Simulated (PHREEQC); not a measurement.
PHREEQC input (ion-association model, phreeqc.dat):

```
SOLUTION 1
  temp 38
  units mmol/kgw
  pH 7 charge
  N(-3) 9.2
  S(6) 5.7
  K 11.4
END
```

Output (species under 1e-10 mol/kgw left out):

```
Initial solution 1.

-----------------------------Solution composition------------------------------

	Elements           Molality       Moles

	K                 1.140e-02   1.140e-02
	N(-3)             9.200e-03   9.200e-03
	S(6)              5.700e-03   5.700e-03

----------------------------Description of solution----------------------------

                                       pH  =  10.208      Charge balance
                                       pe  =   4.000
    Specific Conductance (µS/cm,  38°C)  = 2087
                        Density (g/cm³)  =   0.99369
                               Volume (L)  =   1.00751
                        Activity of water  =   1.000
                 Ionic strength (mol/kgw)  =   1.692e-02
                       Mass of water (kg)  =   1.000e+00
                 Total alkalinity (eq/kg)  =   9.200e-03
                       Temperature (°C)  =  38.00
                  Electrical balance (eq)  =  -2.105e-12
 Percent error, 100*(Cat-|An|)/(Cat+|An|)  =  -0.00
                               Iterations  =   7
                                  Total H  = 1.110410e+02
                                  Total O  = 5.552949e+01

----------------------------Distribution of species----------------------------

                                               Log       Log       Log    mole V
   Species          Molality    Activity  Molality  Activity     Gamma  cm³/mol

   OH-             4.741e-04   4.139e-04    -3.324    -3.383    -0.059     -3.68
   H2O             5.551e+01   9.996e-01     1.744    -0.000     0.000     18.14
K             1.140e-02
   K+              1.109e-02   9.688e-03    -1.955    -2.014    -0.059      9.45
   KSO4-           3.079e-04   2.712e-04    -3.512    -3.567    -0.055     34.41
N(-3)         9.200e-03
   NH3             8.726e-03   8.760e-03    -2.059    -2.057     0.002     24.78
   NH4+            4.555e-04   3.955e-04    -3.342    -3.403    -0.061     18.31
   NH4SO4-         1.865e-05   1.634e-05    -4.729    -4.787    -0.057     41.01
S(6)          5.700e-03
   SO4-2           5.373e-03   3.206e-03    -2.270    -2.494    -0.224     16.09
   KSO4-           3.079e-04   2.712e-04    -3.512    -3.567    -0.055     34.41
   NH4SO4-         1.865e-05   1.634e-05    -4.729    -4.787    -0.057     41.01

------------------------------Saturation indices-------------------------------

  Phase               SI** log IAP   log K(311 K,   1 atm)

  H2(g)           -28.49    -31.62   -3.13  H2
  H2O(g)           -1.18     -0.00    1.18  H2O
  NH3(g)           -3.60     -2.06    1.54  NH3
  O2(g)           -22.15    -25.12   -2.97  O2

**For a gas, SI = log10(fugacity). Fugacity = pressure * phi / 1 atm.
  For ideal gases, phi = 1.
```

Precipitation was switched off in this run. Away from 25 °C the constants follow the database's enthalpies or fits; those with neither stay at their 25 °C values. Rows of some solids may be left out of the saturation table. The pe isn't typed and stays at its default of 4, so the indices of metals, sulfur and redox gases mean little. Solids whose constants lack an enthalpy keep their 25 °C log K in the table.
